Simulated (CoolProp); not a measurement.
A single-stage vapour-compression cycle with the fluid: evaporating at 222.15 K (dew point), condensing at 273.15 K (bubble point), superheat 0 K, subcooling 5 K, compressor efficiency 0.8, no pressure losses. The same conditions are run with several fluids, on thermodynamics alone (safety and materials aside).

Values from CoolProp's reference Helmholtz-energy equation of state of each fluid (1-butene: Lemmon 2005; carbonyl sulfide: Lemmon 2006; R124: de Vries 1995; R1123: Akasaka 2020; ethylene: Smukala 2000; chlorine: Thol 2021).

```csv
fluid,cooling COP,pressure ratio,discharge temperature (K),refrigerating effect (kJ/kg),volumetric capacity (kJ/m³)
1-butene,3.02,11.0,305.1,336,121
carbonyl sulfide,2.92,6.67,355.2,253,826
R124,2.95,11.7,294.2,135,141
R1123,2.80,6.49,304.6,155,1210
ethylene,2.24,3.99,319.4,241,4520
chlorine,2.85,8.22,409.5,253,441
```
